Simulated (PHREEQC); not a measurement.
Predominance of Fe at 10 °C: total Fe 0.0001 mol/kgw, in an inert sodium salt; pH is set by adding NaOH or an inert acid, and the ionic strength runs from 0.0014 to 0.12 mol/kgw over the map. No CO2 enters from the air. The second axis is pe, inside the stability field of water, with full redox equilibrium. Solids allowed: Hematite, Magnetite. Others were left out.  Each point names the form that holds most of the Fe.

The numbers come from PHREEQC with the ion-association model, wateq4f.dat.

**Question.** Which form predominates at each of these points? (1) pH 2, pe 3 (Eh 0.17 V); (2) pH 9, pe -7 (Eh -0.39 V); (3) pH 11, pe -9 (Eh -0.51 V); (4) pH 11, pe 9 (Eh 0.51 V); (5) pH 3, pe 11 (Eh 0.62 V); (6) pH 1, pe 9 (Eh 0.51 V).

**Answer.** (1) Fe+2; (2) Magnetite (solid); (3) Magnetite (solid); (4) Hematite (solid); (5) Hematite (solid); (6) Fe+2.

Phases and species missing from the database can't appear, and slow reactions may keep a real system off this map. Constants without temperature data keep their 25 °C values here. Solid Fe(OH)2 and iron metal are not in the database.
